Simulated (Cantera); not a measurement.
Predominance diagram of Fe at 1075 K against the partial pressures of O₂ and H₂O (log10, bar). Standard-state values (1 bar) from the NASA 1993 polynomials, evaluated with Cantera. Candidates: Fe(α), FeO(s), Fe(OH)₂(s), Fe(OH)₃(s), Fe₂O₃(s), Fe₃O₄(s). Only these pure phases compete in this equilibrium. FeO: taken at fixed stoichiometry.

```
log p(H₂O) \ log p(O₂)
        columns: -36, -34.4, -32.8, -31.2, -29.6, -28, -26.3, -24.7, -23.1, -21.5, -19.9, -18.3, -16.7, -15.1, -13.5, -11.9, -10.3, -8.7, -7, -5.4, -3.8, -2.2, -0.6, 1
      0  A A A A A A A A A A B C C D D D D E E E E E E E
   -2.3  A A A A A A A B B B B C C D D D D E E E E E E E
   -4.6  A A A A A B B B B B B C C D D D D E E E E E E E
   -6.9  A A B B B B B B B B B C C D D D D E E E E E E E
   -9.2  B B B B B B B B B B B C C D D D D E E E E E E E
  -11.5  B B B B B B B B B B B C C D D D D E E E E E E E
  -13.8  B B B B B B B B B B B C C D D D D E E E E E E E
  -16.1  B B B B B B B B B B B C C D D D D E E E E E E E
  -18.4  B B B B B B B B B B B C C D D D D E E E E E E E
  -20.7  B B B B B B B B B B B C C D D D D E E E E E E E
    -23  B B B B B B B B B B B C C D D D D E E E E E E E
```

A: out of reach (another gas would pass 10 bar, or a non-metal would condense); B: Fe(α); C: FeO(s); D: Fe₃O₄(s); E: Fe₂O₃(s).
